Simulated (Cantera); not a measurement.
# Dilute partial oxidation

An isothermal, constant-pressure homogeneous reactor starts with C2H4 : O2 : N2 = 0.013 : 0.02 : 1 (molar parts), at 1350 K and 220000 Pa.

Cantera simulation using GRI-Mech 3.0 (53 species, 325 reactions); the numbers are that mechanism's predictions, not measurements. GRI-Mech 3.0 was tuned for natural gas; its chemistry of ethylene as a main component is partial and can be far from experiment. The temperature is held fixed by assumption; the heat of reaction is taken as removed at once.

```csv
t (s),x C2H4,x O2,x NO,x OH,x CH2O
0.000900,0.00138,0.00441,7.87e-8,3.76e-6,4.75e-5
0.00209,0.000663,0.00256,7.25e-8,1.41e-6,1.87e-5
0.00483,0.000335,0.00142,6.00e-8,5.23e-7,7.57e-6
0.0112,0.000184,0.000754,4.61e-8,2.01e-7,3.09e-6
0.0260,0.000107,0.000380,3.49e-8,8.23e-8,1.23e-6
0.0601,6.52e-5,0.000181,2.73e-8,3.62e-8,4.83e-7
0.139,4.30e-5,7.90e-5,2.24e-8,1.67e-8,1.88e-7
0.323,3.28e-5,3.08e-5,1.92e-8,8.11e-9,7.32e-8
0.748,2.92e-5,9.66e-6,1.66e-8,4.47e-9,2.69e-8
1.73,2.89e-5,1.65e-6,1.35e-8,3.20e-9,9.55e-9
4.02,3.01e-5,4.64e-8,9.07e-9,2.85e-9,5.81e-9
9.31,3.23e-5,1.06e-11,3.60e-9,2.64e-9,5.19e-9
21.6,3.47e-5,<1e-12,4.79e-10,2.41e-9,4.62e-9
50.0,3.54e-5,<1e-12,1.20e-10,2.28e-9,4.21e-9
```
x: mole fraction; the columns are a selection and need not sum to one.

Equilibrium at this temperature and pressure: C2H4 <1e-12, O2 <1e-12, NO 9.09e-11, OH 1.69e-9, CH2O 3.28e-10 (gas phase only).
